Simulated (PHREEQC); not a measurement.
PHREEQC input (ion-association model, phreeqc.dat):

```
SOLUTION 1
  temp 15
  units mol/kgw
  pH 7 charge
  Cl 0.278
  Ca 0.0012
  Cu(2) 0.0028
END
```

Output:

```
Initial solution 1.

-----------------------------Solution composition------------------------------

	Elements           Molality       Moles

	Ca                1.200e-03   1.200e-03
	Cl                2.780e-01   2.780e-01
	Cu(2)             2.800e-03   2.800e-03

----------------------------Description of solution----------------------------

                                       pH  =   0.673      Charge balance
                                       pe  =   4.000
    Specific Conductance (µS/cm,  15°C)  = 69394
                        Density (g/cm³)  =   1.00448
                               Volume (L)  =   1.00585
                        Activity of water  =   0.991
                 Ionic strength (mol/kgw)  =   2.813e-01
                       Mass of water (kg)  =   1.000e+00
                 Total alkalinity (eq/kg)  =  -2.700e-01
                       Temperature (°C)  =  15.00
                  Electrical balance (eq)  =  -9.362e-17
 Percent error, 100*(Cat-|An|)/(Cat+|An|)  =  -0.00
                               Iterations  =   9
                                  Total H  = 1.112824e+02
                                  Total O  = 5.550622e+01

----------------------------Distribution of species----------------------------

                                               Log       Log       Log    mole V
   Species          Molality    Activity  Molality  Activity     Gamma  cm³/mol

   H+              2.700e-01   2.125e-01    -0.569    -0.673    -0.104      0.00
   OH-             3.096e-14   2.114e-14   -13.509   -13.675    -0.166     -3.89
   H2O             5.551e+01   9.906e-01     1.744    -0.004     0.000     18.03
Ca            1.200e-03
   Ca+2            1.200e-03   3.593e-04    -2.921    -3.445    -0.524    -17.35
   CaOH+           3.763e-16   2.779e-16   -15.425   -15.556    -0.132     (0)
Cl            2.780e-01
   Cl-             2.776e-01   1.927e-01    -0.557    -0.715    -0.159     18.11
   CuCl+           3.307e-04   2.303e-04    -3.481    -3.638    -0.157      4.21
   CuCl2           1.998e-05   2.131e-05    -4.699    -4.671     0.028     17.53
   CuCl3-          1.742e-08   1.213e-08    -7.759    -7.916    -0.157     (0)
   CuCl4-2         3.428e-11   9.223e-12   -10.465   -11.035    -0.570     (0)
Cu(2)         2.800e-03
   Cu+2            2.449e-03   7.369e-04    -2.611    -3.133    -0.522    -25.67
   CuCl+           3.307e-04   2.303e-04    -3.481    -3.638    -0.157      4.21
   CuCl2           1.998e-05   2.131e-05    -4.699    -4.671     0.028     17.53
   CuCl3-          1.742e-08   1.213e-08    -7.759    -7.916    -0.157     (0)
   CuOH+           4.931e-11   3.434e-11   -10.307   -10.464    -0.157     (0)
   CuCl4-2         3.428e-11   9.223e-12   -10.465   -11.035    -0.570     (0)
   Cu2(OH)2+2      6.205e-16   1.848e-16   -15.207   -15.733    -0.526     (0)
   Cu(OH)2         3.135e-16   3.344e-16   -15.504   -15.476     0.028     (0)
   Cu(OH)3-        1.272e-28   9.393e-29   -27.896   -28.027    -0.132     (0)
   Cu(OH)4-2       2.933e-40   0.000e+00   -39.533   -40.059    -0.526     (0)
H(0)          6.646e-13
   H2              3.323e-13   3.545e-13   -12.478   -12.450     0.028     28.62
O(0)          0.000e+00
   O2              0.000e+00   0.000e+00   -70.855   -70.827     0.028     29.51

------------------------------Saturation indices-------------------------------

  Phase               SI** log IAP   log K(288 K,   1 atm)

  H2(g)            -9.38    -12.45   -3.07  H2
  H2O(g)           -1.77     -0.00    1.77  H2O
  O2(g)           -68.01    -70.83   -2.81  O2

**For a gas, SI = log10(fugacity). Fugacity = pressure * phi / 1 atm.
  For ideal gases, phi = 1.
```

No solid was allowed to form. Rows of some solids may be left out of the saturation table. The pe isn't typed and stays at its default of 4, so the indices of metals, sulfur and redox gases mean little. Solids whose constants lack an enthalpy keep their 25 °C log K in the table.
